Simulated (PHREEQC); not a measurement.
0.82 mol of Pyrite (FeS2) reacts with 1 kg of water holding 0.017 mol CO2 at 25 °C by the database's rate law, with log area 1.7 (m² per mol), exponents 0.67, 0.5 (O2) and -0.11 (H+). O2 is buffered at 0.21 atm. The system is closed to CO2. Only these solids could form: Fe(OH)3(a).

Base run: PHREEQC, ion-association model, phreeqc.dat. Each further column changes one thing. The table gives pH.

```
time (s)  base  surface area ten times larger
--------  ----  -----------------------------
37500     3.17                            [?]
112500    2.89                            [?]
225000    2.70                            [?]
337500    2.58                            [?]
412500    2.53                            [?]
487500    2.48                           1.80
600000    2.41                           1.75
```

### Question
Complete the blanks.

### Answer

- 37500, surface area ten times larger: 2.55
- 112500, surface area ten times larger: 2.23
- 225000, surface area ten times larger: 2.02
- 337500, surface area ten times larger: 1.91
- 412500, surface area ten times larger: 1.85
